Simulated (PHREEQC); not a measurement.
PHREEQC input (ion-association model, phreeqc.dat):

```
SOLUTION 1
  temp 25
  units mmol/kgw
  pH 3.5
  pe 8.6
  Na 2.25
  K 8.74e-05
  Ca 1.14
  Mg 0.287
  Cl 1.35
  S(6) 2.14
  B 0.000765
END
```

Output (species under 1e-10 mol/kgw left out):

```
Initial solution 1.

-----------------------------Solution composition------------------------------

	Elements           Molality       Moles

	B                 7.650e-07   7.650e-07
	Ca                1.140e-03   1.140e-03
	Cl                1.350e-03   1.350e-03
	K                 8.740e-08   8.740e-08
	Mg                2.870e-04   2.870e-04
	Na                2.250e-03   2.250e-03
	S(6)              2.140e-03   2.140e-03

----------------------------Description of solution----------------------------

                                       pH  =   3.500
                                       pe  =   8.600
    Specific Conductance (µS/cm,  25°C)  = 705
                        Density (g/cm³)  =   0.99737
                               Volume (L)  =   1.00300
                        Activity of water  =   1.000
                 Ionic strength (mol/kgw)  =   8.184e-03
                       Mass of water (kg)  =   1.000e+00
                 Total alkalinity (eq/kg)  =  -3.880e-04
                       Temperature (°C)  =  25.00
                  Electrical balance (eq)  =  -1.379e-04
 Percent error, 100*(Cat-|An|)/(Cat+|An|)  =  -1.36
                               Iterations  =   4
                                  Total H  = 1.110128e+02
                                  Total O  = 5.551478e+01

----------------------------Distribution of species----------------------------

                                               Log       Log       Log    mole V
   Species          Molality    Activity  Molality  Activity     Gamma  cm³/mol

   H+              3.439e-04   3.162e-04    -3.464    -3.500    -0.036      0.00
   H2O             5.551e+01   9.999e-01     1.744    -0.000     0.000     18.07
B             7.650e-07
   H3BO3           7.650e-07   7.664e-07    -6.116    -6.116     0.001     39.23
Ca            1.140e-03
   Ca+2            9.832e-04   6.812e-04    -3.007    -3.167    -0.159    -17.95
   CaSO4           1.565e-04   1.568e-04    -3.806    -3.805     0.001      7.50
   CaHSO4+         3.582e-07   3.259e-07    -6.446    -6.487    -0.041     (0)
Cl            1.350e-03
   Cl-             1.350e-03   1.227e-03    -2.870    -2.911    -0.042     18.13
K             8.740e-08
   K+              8.662e-08   7.869e-08    -7.062    -7.104    -0.042      9.06
   KSO4-           7.842e-10   7.156e-10    -9.106    -9.145    -0.040     34.16
Mg            2.870e-04
   Mg+2            2.370e-04   1.651e-04    -3.625    -3.782    -0.157    -21.64
   MgSO4           4.999e-05   5.009e-05    -4.301    -4.300     0.001      5.84
Na            2.250e-03
   Na+             2.236e-03   2.037e-03    -2.651    -2.691    -0.040     -1.39
   NaSO4-          1.448e-05   1.321e-05    -4.839    -4.879    -0.040     14.24
S(6)          2.140e-03
   SO4-2           1.875e-03   1.294e-03    -2.727    -2.888    -0.161     14.73
   CaSO4           1.565e-04   1.568e-04    -3.806    -3.805     0.001      7.50
   MgSO4           4.999e-05   5.009e-05    -4.301    -4.300     0.001      5.84
   HSO4-           4.373e-05   3.979e-05    -4.359    -4.400    -0.041     40.33
   NaSO4-          1.448e-05   1.321e-05    -4.839    -4.879    -0.040     14.24
   CaHSO4+         3.582e-07   3.259e-07    -6.446    -6.487    -0.041     (0)
   KSO4-           7.842e-10   7.156e-10    -9.106    -9.145    -0.040     34.16

------------------------------Saturation indices-------------------------------

  Phase               SI** log IAP   log K(298 K,   1 atm)

  Gypsum           -1.47     -6.05   -4.58  CaSO4:2H2O
  H2(g)           -24.25    -27.35   -3.10  H2
  H2O(g)           -1.50     -0.00    1.50  H2O
  Halite           -7.17     -5.60    1.57  NaCl
  O2(g)           -34.79    -37.68   -2.89  O2
  Sylvite         -10.92    -10.02    0.90  KCl

**For a gas, SI = log10(fugacity). Fugacity = pressure * phi / 1 atm.
  For ideal gases, phi = 1.
```

No solid was allowed to form. Rows of some solids may be left out of the saturation table.
